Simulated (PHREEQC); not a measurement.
PHREEQC input (ion-association model, wateq4f.dat):

```
SOLUTION 1
  temp 65
  units mol/kgw
  pH 7 charge
  F 0.00885
  N(-3) 0.00095
  S(6) 0.00071
END
```

Output (species under 1e-10 mol/kgw left out):

```
Initial solution 1.

-----------------------------Solution composition------------------------------

	Elements           Molality       Moles

	F                 8.850e-03   8.850e-03
	N(-3)             9.500e-04   9.500e-04
	S(6)              7.100e-04   7.100e-04

----------------------------Description of solution----------------------------

                                       pH  =   2.779      Charge balance
                                       pe  =   4.000
                        Activity of water  =   1.000
                 Ionic strength (mol/kgw)  =   3.234e-03
                       Mass of water (kg)  =   1.000e+00
                 Total alkalinity (eq/kg)  =  -9.320e-03
                       Temperature (°C)  =  65.00
                  Electrical balance (eq)  =   9.430e-12
 Percent error, 100*(Cat-|An|)/(Cat+|An|)  =   0.00
                               Iterations  =   7
                                  Total H  = 1.110256e+02
                                  Total O  = 5.550906e+01

----------------------------Distribution of species----------------------------

                                               Log       Log       Log    mole V
   Species          Molality    Activity  Molality  Activity     Gamma  cm³/mol

   H+              1.769e-03   1.663e-03    -2.752    -2.779    -0.027      0.00
   H2O             5.551e+01   9.998e-01     1.744    -0.000     0.000     18.37
F             8.850e-03
   HF              7.260e-03   7.266e-03    -2.139    -2.139     0.000     (0)
   F-              1.439e-03   1.345e-03    -2.842    -2.871    -0.029     (0)
   HF2-            4.595e-05   4.294e-05    -4.338    -4.367    -0.029     (0)
   H2F2            2.931e-05   2.933e-05    -4.533    -4.533     0.000     (0)
N(-3)         9.500e-04
   NH4+            9.451e-04   8.838e-04    -3.025    -3.054    -0.029     (0)
   NH4SO4-         4.850e-06   4.540e-06    -5.314    -5.343    -0.029     (0)
   NH3             3.607e-09   3.607e-09    -8.443    -8.443     0.000     (0)
S(6)          7.100e-04
   SO4-2           5.194e-04   3.988e-04    -3.285    -3.399    -0.115     (0)
   HSO4-           1.858e-04   1.738e-04    -3.731    -3.760    -0.029     (0)
   NH4SO4-         4.850e-06   4.540e-06    -5.314    -5.343    -0.029     (0)

------------------------------Saturation indices-------------------------------

  Phase               SI** log IAP   log K(338 K,   1 atm)

  H2(g)           -13.56    -16.86   -3.30  H2
  H2O(g)           -0.60     -0.00    0.60  H2O
  NH3(g)           -9.50     -8.44    1.06  NH3
  O2(g)           -44.20    -47.28   -3.08  O2

**For a gas, SI = log10(fugacity). Fugacity = pressure * phi / 1 atm.
  For ideal gases, phi = 1.
```

This is a speciation only: nothing precipitates in the calculation. Away from 25 °C the constants follow the database's enthalpies or fits; those with neither stay at their 25 °C values. Rows of some solids may be left out of the saturation table. The pe isn't typed and stays at its default of 4, so the indices of metals, sulfur and redox gases mean little. Solids whose constants lack an enthalpy keep their 25 °C log K in the table.
